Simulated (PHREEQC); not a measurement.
Consider water at 34 °C with 1.2 mmol/kgw BaCl2, 24 mmol/kgw CO2 and 0.052 mmol/kgw MgSO4. Closed to the air; pH follows from the charge balance.

Model: Pitzer model, pitzer.dat, run in PHREEQC.

### Question
The ionic strength comes out as 0.00392 mol/kgw. What activity coefficients do HCO3-, Mg+2, SO4-2, Cl-, Ba+2 get?

### Answer
HCO3- 0.93, Mg+2 0.77, SO4-2 0.75, Cl- 0.93, Ba+2 0.76. Single-ion values are on the MacInnes scale.

Precipitation was switched off in this run. Saturation is exceeded, for instance for Barite; the values hold only as long as no solid forms.
